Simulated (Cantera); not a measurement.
## Premixed flame

A freely propagating, adiabatic, planar premixed flame of 5.13 % C2H6, 20.0 % O2, 74.9 % N2, equivalence ratio 0.90, unburnt at 523 K and 0.503 atm; multicomponent transport, grid criteria slope 0.08 and curve 0.16, no radiation.

Computed with Cantera and GRI-Mech 3.0 (53 species, 325 reactions). Burning velocities carry a grid error of a few per cent, more on coarse grids.

```
z (mm)  T (K)  u (m/s)   x C2H6    x O2   x H2O2    x C2H4    x C2H2     x NO
------  -----  -------  -------  ------  -------  --------  --------  -------
-1.75     523     1.14   0.0513   0.199  3.13e-8   2.13e-7   1.01e-8    <1e-8
-1.17     525     1.15   0.0512   0.199  3.97e-7   3.66e-6   1.68e-7    <1e-8
-0.875    530     1.16   0.0511   0.198  1.78e-6   2.00e-5   9.00e-7    <1e-8
-0.583    569     1.25   0.0502   0.194  1.13e-5  0.000210   9.17e-6  5.09e-8
-0.292    893     2.01   0.0390   0.165  4.37e-5   0.00258  0.000139  8.43e-7
-0.146   1288     2.96   0.0190   0.127  3.20e-5   0.00470  0.000410  2.38e-6
0        1679     3.93  0.00163  0.0812  2.17e-6   0.00253  0.000689  5.18e-6
0.146    1831     4.30  7.78e-6  0.0541  2.84e-7  0.000156  0.000129  8.94e-6
0.292    1869     4.37    <1e-8  0.0438  2.18e-7   3.10e-6   4.55e-6  1.16e-5
0.583    1911     4.45    <1e-8  0.0376  1.94e-7     <1e-8     <1e-8  1.48e-5
1.17     1967     4.55    <1e-8  0.0343  1.57e-7     <1e-8     <1e-8  1.95e-5
2.33     2038     4.69    <1e-8  0.0319  1.19e-7     <1e-8     <1e-8  2.83e-5
4.67     2118     4.85    <1e-8  0.0293  8.78e-8     <1e-8     <1e-8  4.55e-5
```
x: mole fraction of selected species; z is measured from the peak of heat release.

```yaml
laminar_burning_velocity: 114 cm/s
thermal_thickness: 0.583 mm
peak x(H2O2): 4.49e-5
peak x(C2H4): 0.00480
peak x(C2H2): 0.000707
grid_points: 154
```
